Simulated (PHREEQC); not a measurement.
PHREEQC input (ion-association model, wateq4f.dat):

```
SOLUTION 1
  temp 25
  units mmol/kgw
  pH 7 charge
  K 1.2
  C(4) 1.1
  Na 2.2
END
```

Output (species under 1e-12 mol/kgw left out):

```
Initial solution 1.

-----------------------------Solution composition------------------------------

	Elements           Molality       Moles

	C(4)              1.100e-03   1.100e-03
	K                 1.200e-03   1.200e-03
	Na                2.200e-03   2.200e-03

----------------------------Description of solution----------------------------

                                       pH  =  11.093      Charge balance
                                       pe  =   4.000
                        Activity of water  =   1.000
                 Ionic strength (mol/kgw)  =   4.311e-03
                       Mass of water (kg)  =   1.000e+00
                 Total alkalinity (eq/kg)  =   3.400e-03
                       Total CO2 (mol/kg)  =   1.100e-03
                       Temperature (°C)  =  25.00
                  Electrical balance (eq)  =  -7.909e-15
 Percent error, 100*(Cat-|An|)/(Cat+|An|)  =  -0.00
                               Iterations  =   8
                                  Total H  = 1.110139e+02
                                  Total O  = 5.551085e+01

----------------------------Distribution of species----------------------------

                                               Log       Log       Log    mole V
   Species          Molality    Activity  Molality  Activity     Gamma  cm³/mol

   OH-             1.332e-03   1.240e-03    -2.876    -2.907    -0.031     (0)
   H+              8.614e-12   8.076e-12   -11.065   -11.093    -0.028      0.00
   H2O             5.551e+01   9.999e-01     1.744    -0.000     0.000     18.07
C(4)          1.100e-03
   CO3-2           9.396e-04   7.128e-04    -3.027    -3.147    -0.120     (0)
   HCO3-           1.315e-04   1.227e-04    -3.881    -3.911    -0.030     (0)
   NaCO3-          2.878e-05   2.686e-05    -4.541    -4.571    -0.030     (0)
   NaHCO3          1.395e-07   1.397e-07    -6.855    -6.855     0.000     (0)
   CO2             2.227e-09   2.229e-09    -8.652    -8.652     0.000     (0)
K             1.200e-03
   K+              1.200e-03   1.117e-03    -2.921    -2.952    -0.031     (0)
Na            2.200e-03
   Na+             2.171e-03   2.024e-03    -2.663    -2.694    -0.031     (0)
   NaCO3-          2.878e-05   2.686e-05    -4.541    -4.571    -0.030     (0)
   NaHCO3          1.395e-07   1.397e-07    -6.855    -6.855     0.000     (0)

------------------------------Saturation indices-------------------------------

  Phase               SI** log IAP   log K(298 K,   1 atm)

  CO2(g)           -7.18     -8.65   -1.47  CO2
  H2(g)           -30.19    -33.34   -3.15  H2
  H2O(g)           -1.51     -0.00    1.51  H2O
  Nahcolite        -6.06     -6.60   -0.55  NaHCO3
  Natron           -7.22     -8.54   -1.31  Na2CO3:10H2O
  O2(g)           -22.82    -25.71   -2.89  O2
  Thermonatrite    -8.66     -8.53    0.12  Na2CO3:H2O
  Trona           -14.34    -15.14   -0.80  NaHCO3:Na2CO3:2H2O

**For a gas, SI = log10(fugacity). Fugacity = pressure * phi / 1 atm.
  For ideal gases, phi = 1.
```

This is a speciation only: nothing precipitates in the calculation. Rows of some solids may be left out of the saturation table. The pe isn't typed and stays at its default of 4, so the indices of metals, sulfur and redox gases mean little.
